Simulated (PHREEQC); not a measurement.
PHREEQC input (ion-association model, wateq4f.dat):

```
SOLUTION 1
  temp 25
  units mmol/kgw
  pH 7 charge
  N(5) 11.2
  Pb 5.6
  Cl 3
  Ca 1.5
END
```

Output (species under 1e-12 mol/kgw left out):

```
Initial solution 1.

-----------------------------Solution composition------------------------------

	Elements           Molality       Moles

	Ca                1.500e-03   1.500e-03
	Cl                3.000e-03   3.000e-03
	N(5)              1.120e-02   1.120e-02
	Pb                5.600e-03   5.600e-03

----------------------------Description of solution----------------------------

                                       pH  =   5.090      Charge balance
                                       pe  =   4.000
                        Activity of water  =   1.000
                 Ionic strength (mol/kgw)  =   1.981e-02
                       Mass of water (kg)  =   1.000e+00
                 Total alkalinity (eq/kg)  =   1.611e-14
                       Temperature (°C)  =  25.00
                  Electrical balance (eq)  =   1.985e-13
 Percent error, 100*(Cat-|An|)/(Cat+|An|)  =   0.00
                               Iterations  =   7
                                  Total H  = 1.110125e+02
                                  Total O  = 5.553983e+01

----------------------------Distribution of species----------------------------

                                               Log       Log       Log    mole V
   Species          Molality    Activity  Molality  Activity     Gamma  cm³/mol

   H+              9.136e-06   8.130e-06    -5.039    -5.090    -0.051      0.00
   OH-             1.419e-09   1.231e-09    -8.848    -8.910    -0.062     (0)
   H2O             5.551e+01   9.997e-01     1.744    -0.000     0.000     18.07
Ca            1.500e-03
   Ca+2            1.500e-03   8.833e-04    -2.824    -3.054    -0.230     (0)
   CaOH+           2.052e-11   1.803e-11   -10.688   -10.744    -0.056     (0)
Cl            3.000e-03
   Cl-             2.699e-03   2.343e-03    -2.569    -2.630    -0.061     (0)
   PbCl+           2.990e-04   2.605e-04    -3.524    -3.584    -0.060     (0)
   PbCl2           9.627e-07   9.671e-07    -6.017    -6.015     0.002     (0)
   PbCl3-          2.066e-09   1.800e-09    -8.685    -8.745    -0.060     (0)
   PbCl4-2         3.504e-12   2.018e-12   -11.455   -11.695    -0.240     (0)
N(5)          1.120e-02
   NO3-            1.076e-02   9.305e-03    -1.968    -2.031    -0.063     (0)
   PbNO3+          4.412e-04   3.843e-04    -3.355    -3.415    -0.060     (0)
Pb            5.600e-03
   Pb+2            4.848e-03   2.793e-03    -2.314    -2.554    -0.240     (0)
   PbNO3+          4.412e-04   3.843e-04    -3.355    -3.415    -0.060     (0)
   PbCl+           2.990e-04   2.605e-04    -3.524    -3.584    -0.060     (0)
   PbOH+           7.686e-06   6.695e-06    -5.114    -5.174    -0.060     (0)
   Pb2OH+3         1.448e-06   4.186e-07    -5.839    -6.378    -0.539     (0)
   PbCl2           9.627e-07   9.671e-07    -6.017    -6.015     0.002     (0)
   PbCl3-          2.066e-09   1.800e-09    -8.685    -8.745    -0.060     (0)
   Pb(OH)2         3.188e-10   3.203e-10    -9.496    -9.494     0.002     (0)
   Pb3(OH)4+2      1.140e-11   6.563e-12   -10.943   -11.183    -0.240     (0)
   PbCl4-2         3.504e-12   2.018e-12   -11.455   -11.695    -0.240     (0)

------------------------------Saturation indices-------------------------------

  Phase               SI** log IAP   log K(298 K,   1 atm)

  Cotunnite        -3.04     -7.81   -4.77  PbCl2
  H2(g)           -18.18    -21.33   -3.15  H2
  H2O(g)           -1.51     -0.00    1.51  H2O
  Litharge         -5.09      7.63   12.72  PbO
  Massicot         -5.28      7.63   12.91  PbO
  Minium          -32.63     41.06   73.69  Pb3O4
  O2(g)           -46.83    -49.72   -2.89  O2
  Pb(OH)2          -0.52      7.63    8.15  Pb(OH)2
  Pb2O(OH)2       -10.95     15.25   26.20  PbO:Pb(OH)2
  Pb2O3           -27.61     33.43   61.04  Pb2O3
  PbMetal         -14.82    -10.55    4.27  Pb
  PbO:0.3H2O       -5.35      7.63   12.98  PbO:0.33H2O
  Plattnerite     -23.49     25.81   49.30  PbO2
  Portlandite     -15.67      7.13   22.80  Ca(OH)2

**For a gas, SI = log10(fugacity). Fugacity = pressure * phi / 1 atm.
  For ideal gases, phi = 1.
```

No solid was allowed to form. Species that the database lacks are ignored. Rows of some solids may be left out of the saturation table. The pe isn't typed and stays at its default of 4, so the indices of metals, sulfur and redox gases mean little.
